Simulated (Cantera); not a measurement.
A perfectly stirred reactor is fed with CH4 : O2 : N2 = 1 : 3.7 : 13.9 (molar parts), at 2180 Torr; it is adiabatic with a 300 K inlet, and is followed from long to short residence time, starting on the burning branch (τ in s: 0.11, 0.049, 0.022, 0.01, 0.0047, 0.0022, 0.00099, 0.00046, 0.00021, 9.6e-05, 4.4e-05).

Model: GRI-Mech 3.0 (53 species, 325 reactions), integrated in Cantera.

x: mole fraction; the columns are a selection and need not sum to one.

```json
[
 {"τ (s)": "0.11", "T (K)": "1557", "x CH4": "1.92e-5", "x O2": "0.0915", "x O": "(withheld)", "x H2O2": "1.14e-7", "x CH2O": "1.58e-6"},
 {"τ (s)": "0.049", "T (K)": "1555", "x CH4": "3.32e-5", "x O2": "0.0916", "x O": "(withheld)", "x H2O2": "1.66e-7", "x CH2O": "2.82e-6"},
 {"τ (s)": "0.022", "T (K)": "1552", "x CH4": "5.76e-5", "x O2": "0.0917", "x O": "(withheld)", "x H2O2": "2.41e-7", "x CH2O": "5.08e-6"},
 {"τ (s)": "0.010", "T (K)": "1546", "x CH4": "0.000101", "x O2": "0.0921", "x O": "(withheld)", "x H2O2": "3.46e-7", "x CH2O": "9.19e-6"},
 {"τ (s)": "0.0047", "T (K)": "1535", "x CH4": "0.000178", "x O2": "0.0927", "x O": "(withheld)", "x H2O2": "4.91e-7", "x CH2O": "1.67e-5"},
 {"τ (s)": "0.0022", "T (K)": "1515", "x CH4": "0.000345", "x O2": "0.0940", "x O": "(withheld)", "x H2O2": "7.28e-7", "x CH2O": "3.27e-5"},
 {"τ (s)": "0.00099", "T (K)": "300", "x CH4": "0.0538", "x O2": "0.199", "x O": "<1e-12", "x H2O2": "<1e-12", "x CH2O": "<1e-12"},
 {"τ (s)": "0.00046", "T (K)": "300", "x CH4": "0.0538", "x O2": "0.199", "x O": "<1e-12", "x H2O2": "<1e-12", "x CH2O": "<1e-12"},
 {"τ (s)": "0.00021", "T (K)": "300", "x CH4": "0.0538", "x O2": "0.199", "x O": "<1e-12", "x H2O2": "<1e-12", "x CH2O": "<1e-12"},
 {"τ (s)": "9.6e-5", "T (K)": "300", "x CH4": "0.0538", "x O2": "0.199", "x O": "<1e-12", "x H2O2": "<1e-12", "x CH2O": "<1e-12"},
 {"τ (s)": "4.4e-5", "T (K)": "300", "x CH4": "0.0538", "x O2": "0.199", "x O": "<1e-12", "x H2O2": "<1e-12", "x CH2O": "<1e-12"}
]
```

**Question.** Complete the blanks.

**Answer.** 
- 0.11, x O: 1.70e-5
- 0.049, x O: 2.78e-5
- 0.022, x O: 4.53e-5
- 0.010, x O: 7.24e-5
- 0.0047, x O: 0.000110
- 0.0022, x O: 0.000156
